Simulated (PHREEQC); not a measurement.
Make-up at 25 °C: 0.46 mol/kgw KHCO3 and 0.018 mol/kgw NaHCO3. Closed to the air; pH follows from the charge balance.

All values are PHREEQC results (Pitzer model, pitzer.dat), not measurements.

Q: Give the saturation index SI = log(IAP/K) of Kalicinite (KHCO3), Nahcolite (NaHCO3), Natron (Na2CO3:10H2O), before anything precipitates. Which could form?

A: Kalicinite -1.45; Nahcolite -2.03; Natron -5.97. All of them are undersaturated. (pH 7.94.)
